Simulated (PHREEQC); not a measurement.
PHREEQC input (ion-association model, phreeqc.dat):

```
SOLUTION 1
  temp 25
  units mmol/kgw
  pH 7 charge
  S(6) 2
  N(-3) 2
  P 1
  Na 1
END
```

Output (species under 1e-10 mol/kgw left out):

```
Initial solution 1.

-----------------------------Solution composition------------------------------

	Elements           Molality       Moles

	N(-3)             2.000e-03   2.000e-03
	Na                1.000e-03   1.000e-03
	P                 1.000e-03   1.000e-03
	S(6)              2.000e-03   2.000e-03

----------------------------Description of solution----------------------------

                                       pH  =   2.821      Charge balance
                                       pe  =   4.000
    Specific Conductance (µS/cm,  25°C)  = 1008
                        Density (g/cm³)  =   0.99729
                               Volume (L)  =   1.00307
                        Activity of water  =   1.000
                 Ionic strength (mol/kgw)  =   6.350e-03
                       Mass of water (kg)  =   1.000e+00
                 Total alkalinity (eq/kg)  =  -2.000e-03
                       Temperature (°C)  =  25.00
                  Electrical balance (eq)  =  -3.488e-15
 Percent error, 100*(Cat-|An|)/(Cat+|An|)  =  -0.00
                               Iterations  =   9
                                  Total H  = 1.110244e+02
                                  Total O  = 5.551822e+01

----------------------------Distribution of species----------------------------

                                               Log       Log       Log    mole V
   Species          Molality    Activity  Molality  Activity     Gamma  cm³/mol

   H+              1.629e-03   1.510e-03    -2.788    -2.821    -0.033      0.00
   H2O             5.551e+01   9.999e-01     1.744    -0.000     0.000     18.07
N(-3)         2.000e-03
   NH4+            1.968e-03   1.803e-03    -2.706    -2.744    -0.038     18.00
   NH4SO4-         3.192e-05   2.934e-05    -4.496    -4.533    -0.037     37.67
   NH3             6.794e-10   6.804e-10    -9.168    -9.167     0.001     24.42
Na            1.000e-03
   Na+             9.937e-04   9.142e-04    -3.003    -3.039    -0.036     -1.41
   NaSO4-          6.283e-06   5.789e-06    -5.202    -5.237    -0.036     14.15
P             1.000e-03
   H2PO4-          8.302e-04   7.648e-04    -3.081    -3.116    -0.036     33.26
   H3PO4           1.698e-04   1.700e-04    -3.770    -3.770     0.001     47.41
   HPO4-2          4.380e-08   3.145e-08    -7.359    -7.502    -0.144      6.89
S(6)          2.000e-03
   SO4-2           1.760e-03   1.263e-03    -2.754    -2.898    -0.144     14.69
   HSO4-           2.018e-04   1.854e-04    -3.695    -3.732    -0.037     40.32
   NH4SO4-         3.192e-05   2.934e-05    -4.496    -4.533    -0.037     37.67
   NaSO4-          6.283e-06   5.789e-06    -5.202    -5.237    -0.036     14.15

------------------------------Saturation indices-------------------------------

  Phase               SI** log IAP   log K(298 K,   1 atm)

  H2(g)           -13.69    -16.79   -3.10  H2
  H2O(g)           -1.50     -0.00    1.50  H2O
  NH3(g)          -10.96     -9.17    1.80  NH3
  O2(g)           -55.90    -58.80   -2.89  O2

**For a gas, SI = log10(fugacity). Fugacity = pressure * phi / 1 atm.
  For ideal gases, phi = 1.
```

This is a speciation only: nothing precipitates in the calculation. Species that the database lacks are ignored. Rows of some solids may be left out of the saturation table. The pe isn't typed and stays at its default of 4, so the indices of metals, sulfur and redox gases mean little.
